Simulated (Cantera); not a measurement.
What does this Cantera script print?

```python
import numpy as np
import cantera as ct

gas_names = """
    H2O OH H2
""".split()
cond_names = """
    CuO(s) Cu2O(s) Cu2O(L) Cu(cr) Cu(L) CuO2H2(s)
""".split()


# ... load() reads the species with a 1 bar reference pressure and builds the phases ...
species = {s.name: s for s in load("nasa_gas.yaml", gas_names) + load("nasa_condensed.yaml", cond_names)}
# Each term lists the table entries of one substance; the one whose range holds T is used.
reactions = {
    '2 CuO + H2O(g) = Cu2O + 2 OH(g)':
        [(-2, ['CuO(s)']), (-1, ['H2O']), (1, ['Cu2O(s)', 'Cu2O(L)']), (2, ['OH'])],
    '3 Cu + Cu(OH)2 = 2 Cu2O + H2(g)':
        [(-3, ['Cu(cr)', 'Cu(L)']), (-1, ['CuO2H2(s)']), (2, ['Cu2O(s)', 'Cu2O(L)']), (1, ['H2'])],
}


def pick(names, T):
    return next(species[n] for n in names if species[n].thermo.min_temp <= T <= species[n].thermo.max_temp)


results = []
for label, terms in reactions.items():
    print(label)
    print("     T/K   dH/kJ  dS/(J/K)   dG/kJ   log10 K")
    for T in [300, 923, 973, 1023, 1073, 1123, 1173, 1223]:
        used = [(nu, pick(names, T)) for nu, names in terms]
        dH = sum(nu * s.thermo.h(T) for nu, s in used) / 1e6
        dS = sum(nu * s.thermo.s(T) for nu, s in used) / 1e3
        dG = dH - T * dS / 1e3
        logK = -dG * 1e6 / (ct.gas_constant * T * np.log(10))
        results.append((label, T, dH, dS, dG, logK, [s.name for _, s in used]))
        print(f"{T:8g} {dH:8.1f} {dS:8.1f} {dG:8.1f} {logK:8.2f}")
```

It prints:

```
2 CuO + H2O(g) = Cu2O + 2 OH(g)
     T/K   dH/kJ  dS/(J/K)   dG/kJ   log10 K
     300    461.9    185.8    406.2   -70.72
     923    458.9    181.6    291.3   -16.48
     973    458.5    181.2    282.2   -15.15
    1023    458.0    180.7    273.2   -13.95
    1073    457.5    180.3    264.1   -12.86
    1123    457.1    179.8    255.1   -11.87
    1173    456.7    179.5    246.1   -10.96
    1223    456.2    179.1    237.2   -10.13
3 Cu + Cu(OH)2 = 2 Cu2O + H2(g)
     T/K   dH/kJ  dS/(J/K)   dG/kJ   log10 K
     300    108.9    107.5     76.7   -13.35
     923    101.5     94.2     14.6    -0.82
     973    100.8     93.5      9.9    -0.53
    1023    100.2     92.8      5.2    -0.27
    1073     99.5     92.2      0.6    -0.03
    1123     98.9     91.7     -4.0     0.19
    1173     98.4     91.2     -8.6     0.38
    1223     97.9     90.8    -13.1     0.56
```

Source: NASA polynomial tables (part measured, part estimated), evaluated in Cantera. Condensed species are held in their standard states even where they would react or evaporate.
